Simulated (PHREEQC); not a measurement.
A solution holds 3.8 mmol/kgw PbCl2 and 0.58 mmol/kgw HNO3, at 25 °C. It is in equilibrium with CO2 at log p = 0 (atm). Otherwise closed; pH follows from the charge balance.

Equilibrium calculation in PHREEQC: ion-association model, wateq4f.dat.

```
quantity                   before     after
-----------------------  --------  --------
pH                           3.23      3.31
Cl- (mol/kgw)             0.00702   0.00721
Pb+2 (mol/kgw)            0.00316   0.00218
PbCl+ (mol/kgw)          0.000575  0.000341
PbHCO3+ (mol/kgw)         4.62e-5   3.38e-5
SI of Cerrusite (PbCO3)     -1.26     -1.33
SI of Cotunnite (PbCl2)     -2.32     -2.57
```

### Question
Which change was made?
A. PbCl2 from 0.0038 to 0.00418 mol/kgw
B. 0.0055 mol/kgw NiSO4 added
C. PbCl2 from 0.0038 to 0.0076 mol/kgw
D. PbCl2 from 0.0038 to 0.019 mol/kgw

### Answer
B, 0.0055 mol/kgw NiSO4 added

This is a speciation only: nothing precipitates in the calculation. Some of these states are supersaturated (in Anglesite, for instance).
